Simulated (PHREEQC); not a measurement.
A made-up water analysis in mg/L, 25 °C, pH 6.92, pe 2.3: Na 3490; K 114; Ca 304; Mg 261; Cl 6250; S(6) as SO4 1180; Alkalinity as HCO3 5.11; Br 142; Mn(2) 64.8.

Valence states are taken as typed.

Model: ion-association model, phreeqc.dat, run in PHREEQC.

Problem. Give the saturation index SI = log(IAP/K) of Sylvite (KCl), Halite (NaCl), Pyrochroite (Mn(OH)2), before anything precipitates. Which could form?

Solution. Sylvite -4.49; Halite -3.42; Pyrochroite -4.92. All of them are undersaturated. (pH 6.92.)

A positive SI says that a solid can form, not how fast.
